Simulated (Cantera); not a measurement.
Cantera run:

```python
import numpy as np
import cantera as ct

gas_names = """
    F FO FO2 F2 F2O FS2F,fluorodisu H HF HOF HO2 HSO3F H2 H2F2 H2O H2O2 H2S H2SO4 H3F3 H4F4 H5F5 H6F6
    H7F7 O OH O2 O3 S SF SF2 SF3 SF4 SF5 SF6 SH SO SOF2 SO2 SO2F2 SO3 S2 S2F2,thiothiony S2O S8
""".split()
cond_names = """
    H2O(s) H2O(L) H2SO4(L) S(cr1) S(cr2) S(L)
""".split()


def load(file, names, dense=False):
    # The tables refer to 1 bar. Condensed volumes are neglected.
    table = {s.name: s for s in ct.Species.list_from_file(file)}
    out = []
    for n in names:
        d = dict(table[n].input_data)
        d["thermo"] = dict(d["thermo"], **{"reference-pressure": 1e5})
        if dense:
            d["equation-of-state"] = {"model": "constant-volume", "density": "1e6 g/cm^3"}
        out.append(ct.Species.from_dict(d))
    return out


gas = ct.Solution(thermo="ideal-gas", species=load("nasa_gas.yaml", gas_names))
cond = {s.name: ct.Solution(thermo="fixed-stoichiometry", species=[s], name=s.name)
        for s in load("nasa_condensed.yaml", cond_names, dense=True)}
atoms = {
    'HF': {'H': 1, 'F': 1},
    'SO2': {'S': 1, 'O': 2},
}
top_T = {}  # K; cautious upper limits of use, not melting points


def equilibrate(T, P, feed):
    n = {}
    for name, mol in feed.items():
        for a, k in atoms[name].items():
            n[a] = n.get(a, 0.0) + k * mol
    gas.TPX = T, P, n
    mass = sum(n.values()) * gas.mean_molecular_weight
    gas.equilibrate("TP")
    valid = [c for c in cond.values() if c.min_temp <= T <= top_T.get(c.name, c.max_temp)]
    mix = ct.Mixture([(gas, mass / gas.mean_molecular_weight)] + [(c, 0.0) for c in valid])
    mix.T, mix.P = T, P
    mix.equilibrate("TP", solver="vcs", rtol=1e-11, max_steps=5000)
    return mix


results = []
feed = {'HF': 1, 'SO2': 0.25}  # mol
T = 1148.15  # K
P = 1100  # Pa
mix = equilibrate(T, P, feed)
results.append((T, P, feed, dict(zip(mix.species_names, mix.species_moles))))
print(gas.report(threshold=1e-06))
for i in range(1, mix.n_phases):
    print(f"{mix.phase(i).name:16s} {mix.phase_moles(i):12.5e} mol")
```

It prints:

```
       temperature   1148.2 K
          pressure   1100 Pa
           density   0.0033205 kg/m^3
  mean mol. weight   28.817 kg/kmol
   phase of matter   gas

                          1 kg             1 kmol
                     ---------------   ---------------
          enthalpy       -8.6326e+06       -2.4876e+08  J
   internal energy       -8.9639e+06       -2.5831e+08  J
           entropy            9547.2        2.7512e+05  J/K
    Gibbs function       -1.9594e+07       -5.6464e+08  J
 heat capacity c_p            1240.2             35737  J/K
 heat capacity c_v            951.63             27423  J/K

                      mass frac. Y      mole frac. X     chem. pot. / RT
                     ---------------   ---------------   ---------------
                HF           0.55541               0.8           -56.324
               H2O        7.2938e-07        1.1667e-06           -68.817
                SO        3.5764e-06        2.1445e-06            -46.12
               SO2           0.44458               0.2           -70.442
               SO3        4.3288e-06        1.5582e-06           -94.763
     [  +38 minor]        4.0215e-06         1.398e-06

S(L)              0.00000e+00 mol
```

These are equilibrium values from Cantera (NASA tables, ideal gas, pure condensed phases), not measurements of a reactor.
